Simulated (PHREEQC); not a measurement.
PHREEQC input (ion-association model, phreeqc.dat):

```
SOLUTION 1
  temp 25
  units mol/kgw
  pH 7 charge
  Cl 0.0022
  Cd 0.0011
  C(4) 1 CO2(g) -3.4
END
```

Output (species under 1e-12 mol/kgw left out):

```
Initial solution 1.

-----------------------------Solution composition------------------------------

	Elements           Molality       Moles

	C(4)              1.614e-05   1.614e-05  Equilibrium with CO2(g)
	Cd                1.100e-03   1.100e-03
	Cl                2.200e-03   2.200e-03

----------------------------Description of solution----------------------------

                                       pH  =   5.600      Charge balance
                                       pe  =   4.000
    Specific Conductance (µS/cm,  25°C)  = 245
                        Density (g/cm³)  =   0.99722
                               Volume (L)  =   1.00299
                        Activity of water  =   1.000
                 Ionic strength (mol/kgw)  =   3.006e-03
                       Mass of water (kg)  =   1.000e+00
                 Total alkalinity (eq/kg)  =  -9.918e-16
                       Total CO2 (mol/kg)  =   1.614e-05
                       Temperature (°C)  =  25.00
                  Electrical balance (eq)  =   4.637e-16
 Percent error, 100*(Cat-|An|)/(Cat+|An|)  =   0.00
                               Iterations  =  19
                                  Total H  = 1.110124e+02
                                  Total O  = 5.550625e+01

----------------------------Distribution of species----------------------------

                                               Log       Log       Log    mole V
   Species          Molality    Activity  Molality  Activity     Gamma  cm³/mol

   H+              2.656e-06   2.513e-06    -5.576    -5.600    -0.024      0.00
   OH-             4.279e-09   4.027e-09    -8.369    -8.395    -0.026     -4.08
   H2O             5.551e+01   9.999e-01     1.744    -0.000     0.000     18.07
C(4)          1.614e-05
   CO2             1.354e-05   1.355e-05    -4.868    -4.868     0.000     34.43
   HCO3-           2.542e-06   2.397e-06    -5.595    -5.620    -0.025     24.71
   CdHCO3+         6.030e-08   5.679e-08    -7.220    -7.246    -0.026     (0)
   CO3-2           5.657e-11   4.474e-11   -10.247   -10.349    -0.102     -5.18
   CdCO3           2.660e-11   2.662e-11   -10.575   -10.575     0.000     (0)
   (CO2)2          3.366e-12   3.368e-12   -11.473   -11.473     0.000     68.87
Cd            1.100e-03
   Cd+2            9.521e-04   7.490e-04    -3.021    -3.126    -0.104    -18.68
   CdCl+           1.467e-04   1.381e-04    -3.834    -3.860    -0.026      5.86
   CdCl2           1.111e-06   1.112e-06    -5.954    -5.954     0.000     23.14
   CdHCO3+         6.030e-08   5.679e-08    -7.220    -7.246    -0.026     (0)
   CdOH+           2.632e-08   2.479e-08    -7.580    -7.606    -0.026     (0)
   CdOHCl          2.269e-08   2.270e-08    -7.644    -7.644     0.000     (0)
   CdCl3-          1.438e-09   1.355e-09    -8.842    -8.868    -0.026     69.34
   Cd2OH+3         1.560e-10   9.094e-11    -9.807   -10.041    -0.234     (0)
   CdCO3           2.660e-11   2.662e-11   -10.575   -10.575     0.000     (0)
Cl            2.200e-03
   Cl-             2.051e-03   1.931e-03    -2.688    -2.714    -0.026     18.10
   CdCl+           1.467e-04   1.381e-04    -3.834    -3.860    -0.026      5.86
   CdCl2           1.111e-06   1.112e-06    -5.954    -5.954     0.000     23.14
   CdOHCl          2.269e-08   2.270e-08    -7.644    -7.644     0.000     (0)
   CdCl3-          1.438e-09   1.355e-09    -8.842    -8.868    -0.026     69.34

------------------------------Saturation indices-------------------------------

  Phase               SI** log IAP   log K(298 K,   1 atm)

  Cd(OH)2          -5.58      8.07   13.65  Cd(OH)2
  CO2(g)           -3.40     -4.87   -1.47  CO2	 Pressure   0.0 atm, phi 1.000
  H2(g)           -19.25    -22.35   -3.10  H2
  H2O(g)           -1.50     -0.00    1.50  H2O
  O2(g)           -44.79    -47.68   -2.89  O2
  Otavite          -1.37    -13.47  -12.10  CdCO3

**For a gas, SI = log10(fugacity). Fugacity = pressure * phi / 1 atm.
  For ideal gases, phi = 1.
```

This is a speciation only: nothing precipitates in the calculation. Rows of some solids may be left out of the saturation table. The pe isn't typed and stays at its default of 4, so the indices of metals, sulfur and redox gases mean little. The printed conductance leaves out ions that have no diffusion coefficient in the database.
